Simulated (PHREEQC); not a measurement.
Solution (20 °C): 1.2 mmol/kgw Na2S, 150 mmol/kgw NaHCO3 and 0.012 mmol/kgw NaAsO2. Closed to the air; pH follows from the charge balance.

Model: ion-association model, wateq4f.dat, run in PHREEQC.

pH: 8.14
ionic strength: 0.146 mol/kgw
total alkalinity: 152 meq/kg

```
species       molality  activity   log γ
------------  --------  --------  ------
Na+              0.145     0.110  -0.118
HCO3-            0.139     0.106  -0.115
NaHCO3         0.00638   0.00660   0.015
CO2            0.00180   0.00186   0.015
CO3-2          0.00179  0.000620  -0.462
NaCO3-         0.00128  0.000986  -0.115
HS-            0.00112  0.000820  -0.135
H2S            5.86e-5   6.06e-5   0.015
AsS(OH)(HS)-   1.20e-5   9.12e-6  -0.119
```

No solid was allowed to form. Species that the database lacks are ignored. The polysulfide entries of wateq4f.dat were taken out for this run.
